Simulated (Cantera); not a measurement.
Mixture: C2H4 : O2 : N2 = 1 : 2 : 7.52 (molar parts), at 51000 Pa, adiabatic and at constant volume. Ignition delay is the time to a rise of 400 K.

Cantera simulation using GRI-Mech 3.0 (53 species, 325 reactions); the numbers are that mechanism's predictions, not measurements. GRI-Mech 3.0 was tuned for natural gas; its chemistry of ethylene as a main component is partial and can be far from experiment. Where the delays flatten at high temperature, the 400 K rule measures the pace of heat release, not the induction time.

Q: What does this change do: C2H4 1 to 1.7 parts?

A: 
| quantity | before | after |
|---|---|---|
| delay at 1300 K | 0.156 ms | 0.152 ms |
| delay at 1375 K | 93.3 µs | 86.4 µs |
| delay at 1450 K | 63.1 µs | 57.2 µs |
| delay at 1525 K | 45.8 µs | 41.2 µs |
| delay at 1600 K | 34.8 µs | 31.3 µs |
| delay at 1675 K | 27.4 µs | 24.8 µs |
| delay at 1750 K | 22.1 µs | 20.2 µs |
| apparent activation energy between 1600 and 1750 K | 71 kJ/mol | 68 kJ/mol |

Q: What does this change do: pressure from 51000 Pa to 3900000 Pa?

A: 
| quantity | before | after |
|---|---|---|
| delay at 1300 K | 0.156 ms | 0.121 ms |
| delay at 1375 K | 93.3 µs | 30.1 µs |
| delay at 1450 K | 63.1 µs | 8.65 µs |
| delay at 1525 K | 45.8 µs | 2.97 µs |
| delay at 1600 K | 34.8 µs | 1.33 µs |
| delay at 1675 K | 27.4 µs | 0.761 µs |
| delay at 1750 K | 22.1 µs | 0.507 µs |
| apparent activation energy between 1600 and 1750 K | 71 kJ/mol | 150 kJ/mol |
The pressure lies above the range GRI-Mech 3.0 was tuned for (to about 10 atm).
